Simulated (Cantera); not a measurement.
Charge: 1 mol acetone, 8 mol H2, held at 2098.15 K and 0.0100 bar.

Equilibrium computed with Cantera from the NASA thermochemical tables; the gas is ideal and each condensed phase is pure. Candidate condensed phases: C, C6H6, C7H8, C8H18, H2O; 110 gas species. The feed counts by its element totals alone. Equilibrium is a limit: real reactors are often held back by kinetics, nucleation or transport.

Base state: H2 0.888, CO 0.0821, H 0.0290, C2H2 (acetylene) 0.00127 (mole fractions); condensed: C(graphite).

Q: What changes in the equilibrium state with this change: pressure from 0.0100 bar to 1 atm?

A: 
```json
[
 {"species": "H2", "before": "0.888", "after": "0.912"},
 {"species": "CO", "before": "0.0821", "after": "0.0832"},
 {"species": "H", "before": "0.0290", "after": "0.00292"},
 {"species": "CH4", "before": "2.61e-6", "after": "0.000279"},
 {"species": "CH3", "before": "1.66e-6", "after": "1.75e-5"},
 {"species": "C(graphite), mol", "before": "1.97", "after": "1.97"}
]
```
